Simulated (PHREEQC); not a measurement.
# Copper plating or etch bath: speciation

Dissolve 0.039 mol/kgw Cu(BF4)2 and 0.00037 mol/kgw H3BO3 at 25 °C. Closed to the air; pH follows from the charge balance.

Computed with PHREEQC (ion-association model, wateq4f.dat).

### Question
Give the saturation index SI = log(IAP/K) of Tenorite (CuO), Cu(OH)2 (Cu(OH)2), before anything precipitates. Which could form?

### Answer
Tenorite -4.08; Cu(OH)2 -5.10. All of them are undersaturated. (pH 2.69.)

Real BF4- forms and hydrolyses slowly; the run takes it at equilibrium.
